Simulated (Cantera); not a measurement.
Charge: 1 mol Si3N4, 2.4 mol O2, 510 mol H2.

Cantera equilibrium calculation (NASA polynomials, part measured and part estimated; ideal gas, pure solids and liquids). Candidate condensed phases: H2O, Si, SiO2, Si2N2O, Si3N4; 35 gas species. Mutual solubility and eutectic melting of coexisting phases are not modelled. The tables hold silica as quartz up to 1696 K and as liquid above; real silica turns to tridymite and cristobalite and melts near 1996 K. Equilibrium is a limit: real reactors are often held back by kinetics, nucleation or transport.

Q: What condenses at these points (T in °C, P in Pa): (1402, 320); (1402, 1000000); (877, 13); (1702, 40000); (1627, 7900); (952, 0.50)?

A: 
```
T (°C)  P in Pa  condensed phases  Si condensed (%)
------  -------  ----------------  ----------------
1402        320          gas only               0.0
1402    1000000     SiO2 + Si2N2O              99.2
877          13     SiO2 + Si2N2O              99.8
1702      40000          gas only               0.0
1627       7900          gas only               0.0
952        0.50              SiO2              59.9
```
